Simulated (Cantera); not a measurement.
A perfectly stirred reactor is fed with C2H4 : O2 : N2 = 0.015 : 0.011 : 1 (molar parts), at 4.05 atm; it is held at 1148 K, and followed from long to short residence time.

Computed with Cantera and GRI-Mech 3.0 (53 species, 325 reactions). GRI-Mech 3.0 was tuned for natural gas; its chemistry of ethylene as a main component is partial and can be far from experiment. GRI-Mech 3.0 stops at C3 and has no aromatics, soot or wall deposition, so with more carbon than oxygen in the feed, carbon stays in small species such as C2H2 where larger ones or solid carbon would form.

Task: What does this change do: 0.0045 parts CH4 added?

Result: 
```
quantity                  before     after
----------------------  --------  --------
x(C2H4) at τ = 4.40 s    0.00280   0.00350
x(O2) at τ = 4.40 s     0.000144  0.000168
x(CH2O) at τ = 4.40 s    1.09e-5   1.39e-5
x(C2H) at τ = 4.40 s    2.97e-12  2.21e-12
x(N2O) at τ = 4.40 s     3.27e-9   3.24e-9
x(C2H4) at τ = 61.0 ms   0.00571   0.00675
x(O2) at τ = 61.0 ms     0.00123   0.00146
x(CH2O) at τ = 61.0 ms  0.000107  0.000139
x(C2H) at τ = 61.0 ms   3.64e-11  2.41e-11
x(N2O) at τ = 61.0 ms    7.21e-9   6.56e-9
```

Task: What does this change do: O2 0.011 to 0.0061 parts?

Result: 
```csv
quantity,before,after
x(C2H4) at τ = 4.40 s,0.00280,0.00443
x(O2) at τ = 4.40 s,0.000144,6.03e-5
x(CH2O) at τ = 4.40 s,1.09e-5,9.10e-6
x(C2H) at τ = 4.40 s,2.97e-12,5.10e-12
x(N2O) at τ = 4.40 s,3.27e-9,1.62e-9
x(C2H4) at τ = 61.0 ms,0.00571,0.00776
x(O2) at τ = 61.0 ms,0.00123,0.000575
x(CH2O) at τ = 61.0 ms,0.000107,8.82e-5
x(C2H) at τ = 61.0 ms,3.64e-11,4.84e-11
x(N2O) at τ = 61.0 ms,7.21e-9,3.68e-9
```
